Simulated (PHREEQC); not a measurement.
Part of a PHREEQC output (ion-association model, wateq4f.dat) (species under 1e-09 mol/kgw left out):

```
Initial solution 1.

-----------------------------Solution composition------------------------------

	Elements           Molality       Moles

	C(4)              9.102e-06   9.102e-06  Equilibrium with CO2(g)
	Cl                1.800e-02   1.800e-02
	K                 1.978e-02   1.978e-02
	P                 1.490e-03   1.490e-03

----------------------------Description of solution----------------------------

                                       pH  =   6.253      Charge balance
                                       pe  =   4.000
                        Activity of water  =   0.999
                 Ionic strength (mol/kgw)  =   2.005e-02
                       Mass of water (kg)  =   1.000e+00
                 Total alkalinity (eq/kg)  =   2.900e-04
                       Total CO2 (mol/kg)  =   9.102e-06
                       Temperature (°C)  =  85.00
                  Electrical balance (eq)  =  -6.650e-12
 Percent error, 100*(Cat-|An|)/(Cat+|An|)  =  -0.00
                               Iterations  =  20
                                  Total H  = 1.110151e+02
                                  Total O  = 5.551220e+01

----------------------------Distribution of species----------------------------

                                               Log       Log       Log    mole V
   Species          Molality    Activity  Molality  Activity     Gamma  cm³/mol

   H+              6.372e-07   5.586e-07    -6.196    -6.253    -0.057      0.00
   OH-             6.363e-07   5.415e-07    -6.196    -6.266    -0.070     (0)
   H2O             5.551e+01   9.993e-01     1.744    -0.000     0.000     18.60
C(4)          9.102e-06
   CO2             4.746e-06   4.768e-06    -5.324    -5.322     0.002     (0)
   HCO3-           4.355e-06   3.749e-06    -5.361    -5.426    -0.065     (0)
Cl            1.800e-02
   Cl-             1.800e-02   1.533e-02    -1.745    -1.815    -0.070     (0)
K             1.978e-02
   K+              1.977e-02   1.684e-02    -1.704    -1.774    -0.070     (0)
   KHPO4-          5.813e-06   5.005e-06    -5.236    -5.301    -0.065     (0)
P             1.490e-03
   H2PO4-          1.204e-03   1.037e-03    -2.919    -2.984    -0.065     (0)
   HPO4-2          2.800e-04   1.524e-04    -3.553    -3.817    -0.264     (0)
   KHPO4-          5.813e-06   5.005e-06    -5.236    -5.301    -0.065     (0)
   H3PO4           1.539e-07   1.547e-07    -6.813    -6.811     0.002     (0)
   PO4-3           1.311e-09   3.338e-10    -8.882    -9.477    -0.594     (0)

------------------------------Saturation indices-------------------------------

  Phase               SI** log IAP   log K(358 K,   1 atm)

  CO2(g)           -3.40     -5.32   -1.92  CO2
  H2(g)           -20.51    -23.87   -3.37  H2
  H2O(g)           -0.22     -0.00    0.22  H2O
  O2(g)           -25.41    -28.52   -3.11  O2

**For a gas, SI = log10(fugacity). Fugacity = pressure * phi / 1 atm.
  For ideal gases, phi = 1.
```

What share of the P does its main species hold, and what mean charge does dissolved P carry?

H2PO4- holds 81 % of the P; over all its species the charge per P is -1.19.

No solid was allowed to form. H3PO4, which wateq4f.dat lacks, is added to it with the constant of phreeqc.dat. Away from 25 °C the constants follow the database's enthalpies or fits; those with neither stay at their 25 °C values. Rows of some solids may be left out of the saturation table. The pe isn't typed and stays at its default of 4, so the indices of metals, sulfur and redox gases mean little. Solids whose constants lack an enthalpy keep their 25 °C log K in the table.
